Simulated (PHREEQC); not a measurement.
PHREEQC input (ion-association model, phreeqc.dat):

```
SOLUTION 1
  temp 25
  units mmol/kgw
  pH 7 charge
  Cl 7.1
  S(6) 2.2
  Cu(2) 2.2
END
```

Output (species under 1e-12 mol/kgw left out):

```
Initial solution 1.

-----------------------------Solution composition------------------------------

	Elements           Molality       Moles

	Cl                7.100e-03   7.100e-03
	Cu(2)             2.200e-03   2.200e-03
	S(6)              2.200e-03   2.200e-03

----------------------------Description of solution----------------------------

                                       pH  =   2.230      Charge balance
                                       pe  =   4.000
    Specific Conductance (µS/cm,  25°C)  = 3002
                        Density (g/cm³)  =   0.99753
                               Volume (L)  =   1.00309
                        Activity of water  =   1.000
                 Ionic strength (mol/kgw)  =   1.381e-02
                       Mass of water (kg)  =   1.000e+00
                 Total alkalinity (eq/kg)  =  -7.100e-03
                       Temperature (°C)  =  25.00
                  Electrical balance (eq)  =   1.500e-12
 Percent error, 100*(Cat-|An|)/(Cat+|An|)  =   0.00
                               Iterations  =   9
                                  Total H  = 1.110195e+02
                                  Total O  = 5.551502e+01

----------------------------Distribution of species----------------------------

                                               Log       Log       Log    mole V
   Species          Molality    Activity  Molality  Activity     Gamma  cm³/mol

   H+              6.530e-03   5.894e-03    -2.185    -2.230    -0.044      0.00
   OH-             1.939e-12   1.717e-12   -11.712   -11.765    -0.053     -4.01
   H2O             5.551e+01   9.997e-01     1.744    -0.000     0.000     18.07
Cl            7.100e-03
   Cl-             7.076e-03   6.273e-03    -2.150    -2.203    -0.052     18.16
   CuCl+           2.372e-05   2.105e-05    -4.625    -4.677    -0.052      0.72
   CuCl2           7.068e-08   7.091e-08    -7.151    -7.149     0.001     31.02
   CuCl3-          1.779e-12   1.578e-12   -11.750   -11.802    -0.052     (0)
Cu(2)         2.200e-03
   Cu+2            1.952e-03   1.247e-03    -2.710    -2.904    -0.195    -26.36
   CuSO4           2.242e-04   2.250e-04    -3.649    -3.648     0.001     13.09
   CuCl+           2.372e-05   2.105e-05    -4.625    -4.677    -0.052      0.72
   CuCl2           7.068e-08   7.091e-08    -7.151    -7.149     0.001     31.02
   CuOH+           2.383e-09   2.115e-09    -8.623    -8.675    -0.052     (0)
   Cu2(OH)2+2      3.145e-12   1.957e-12   -11.502   -11.708    -0.206     (0)
   CuCl3-          1.779e-12   1.578e-12   -11.750   -11.802    -0.052     (0)
S(6)          2.200e-03
   SO4-2           1.406e-03   8.837e-04    -2.852    -3.054    -0.202     14.84
   HSO4-           5.702e-04   5.064e-04    -3.244    -3.296    -0.052     40.36
   CuSO4           2.242e-04   2.250e-04    -3.649    -3.648     0.001     13.09

------------------------------Saturation indices-------------------------------

  Phase               SI** log IAP   log K(298 K,   1 atm)

  H2(g)           -12.51    -15.61   -3.10  H2
  H2O(g)           -1.50     -0.00    1.50  H2O
  O2(g)           -58.27    -61.16   -2.89  O2

**For a gas, SI = log10(fugacity). Fugacity = pressure * phi / 1 atm.
  For ideal gases, phi = 1.
```

Precipitation was switched off in this run. Species that the database lacks are ignored. Rows of some solids may be left out of the saturation table. The pe isn't typed and stays at its default of 4, so the indices of metals, sulfur and redox gases mean little.
